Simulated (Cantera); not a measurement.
Cantera with NASA thermochemical tables; ideal gases at 1 bar, condensed phases pure. Values are per mole of reaction as written; species without (g) are pure solids or liquids, kept so even where they would boil at 1 bar. TiO: taken at fixed stoichiometry.

Between 350 and 850 K, where is each reaction favourable under standard conditions?
- 2 TiO + O₂(g) ⇌ 2 TiO₂
- 2 TiCl₃ + O₃(g) ⇌ 3 Cl₂(g) + Ti₂O₃


- 2 TiO + O₂(g) ⇌ 2 TiO₂: ΔG° is -743 kJ at 350 K and -658 kJ at 850 K; it stays negative (K > 1). ΔH° is -802 kJ and ΔS° -169 J/K at 850 K.
- 2 TiCl₃ + O₃(g) ⇌ 3 Cl₂(g) + Ti₂O₃: ΔG° is -299 kJ at 350 K and -408 kJ at 850 K; it stays negative (K > 1). ΔH° is -225 kJ and ΔS° 216 J/K at 850 K.
